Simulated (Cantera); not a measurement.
A closed system holds: 1 mol Si3N4, 0.063 mol C, 0.31 mol H2.

Cantera equilibrium calculation (NASA polynomials, part measured and part estimated; ideal gas, pure solids and liquids). Candidate condensed phases: C, C6H6, C7H8, C8H18, Si, SiC, Si3N4; 105 gas species. Mutual solubility and eutectic melting of coexisting phases are not modelled. Equilibrium is a limit: real reactors are often held back by kinetics, nucleation or transport.

Problem. What condenses at these points (T in K, P in Pa): (2425, 180); (2675, 5.6); (2275, 32); (2275, 1000000); (2775, 1000); (2425, 180000); (2725, 32000)?

Solution. 
```json
[
 {"T (K)": "2425", "P in Pa": "180", "condensed phases": "gas only", "Si condensed (%)": "0.0"},
 {"T (K)": "2675", "P in Pa": "5.6", "condensed phases": "gas only", "Si condensed (%)": "0.0"},
 {"T (K)": "2275", "P in Pa": "32", "condensed phases": "gas only", "Si condensed (%)": "0.0"},
 {"T (K)": "2275", "P in Pa": "1000000", "condensed phases": "Si + SiC + Si3N4", "Si condensed (%)": "100.0"},
 {"T (K)": "2775", "P in Pa": "1000", "condensed phases": "gas only", "Si condensed (%)": "0.0"},
 {"T (K)": "2425", "P in Pa": "180000", "condensed phases": "Si + SiC", "Si condensed (%)": "99.8"},
 {"T (K)": "2725", "P in Pa": "32000", "condensed phases": "Si", "Si condensed (%)": "90.7"}
]
```
